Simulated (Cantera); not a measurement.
Cantera with NASA thermochemical tables; ideal gases at 1 bar, condensed phases pure. Values are per mole of reaction as written; species without (g) are pure solids or liquids, kept so even where they would boil at 1 bar.

Problem. Between 2550 and 2800 K, where is each reaction favourable under standard conditions?
- N₂O(g) + 3 MgO ⇌ 3 Mg(g) + 2 NO₂(g)

Solution. 
- N₂O(g) + 3 MgO ⇌ 3 Mg(g) + 2 NO₂(g): ΔG° is 749 kJ at 2550 K and 613 kJ at 2800 K; it stays positive (K < 1). ΔH° is 2121 kJ and ΔS° 538 J/K at 2800 K.
